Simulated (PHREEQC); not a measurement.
A made-up water analysis in mmol/kgw, 49 °C, pH 7.03, pe 2.8:

| constituent | mmol/kgw |
|---|---|
| Na | 273 |
| K | 43.5 |
| Ca | 3.89 |
| Mg | 8.01 |
| Cl | 166 |
| S(6) | 82 |
| Alkalinity (meq/kgw) | 0.133 |
| Mn(2) | 9.61 |
| Br | 0.0783 |
| Sr | 2.57 |
| Fe(2) | 0.146 |

Valence states are taken as typed.

Equilibrium calculation in PHREEQC: ion-association model, wateq4f.dat.

No solid was allowed to form.

What ionic strength, charge-balance error does the model give?

ionic strength 0.368 mol/kgw; charge-balance error 5.7 %.

In which forms is Sr present?

Sr+2 60 %, SrSO4 40 % of the Sr.

Saturation is exceeded, for instance for Celestite, Rhodochrosite; the values hold only as long as no solid forms. Constants without temperature data keep their 25 °C values here.
